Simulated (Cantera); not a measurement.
Mixture: 5.38 % CH₄, 19.9 % O₂, 74.7 % N₂, at 36.0 bar, adiabatic and at constant pressure. Ignition delay is the time to a rise of 400 K.

Computed with Cantera and GRI-Mech 3.0 (53 species, 325 reactions). The pressure lies above the range GRI-Mech 3.0 was tuned for (to about 10 atm).

Question: At T0 = 1400 K, what is the delay, and which 8 reactions control it most (d ln τ / d ln k, from doubling and halving each rate constant)?

Answer: The delay is 0.119 ms.
| reaction | d ln τ / d ln k | faster rate |
|---|---|---|
| CH3 + HO2 <=> CH3O + OH | -0.52 | shortens it |
| 2 CH3 (+M) <=> C2H6 (+M) | 0.49 | lengthens it |
| CH3 + O2 <=> CH3O + O | -0.39 | shortens it |
| CH2O + O2 <=> HCO + HO2 | -0.23 | shortens it |
| H + O2 <=> O + OH | -0.21 | shortens it |
| CH3 + O2 <=> CH2O + OH | -0.18 | shortens it |
| 2 HO2 <=> H2O2 + O2 | 0.17 | lengthens it |
| CH4 + H <=> CH3 + H2 | 0.15 | lengthens it |
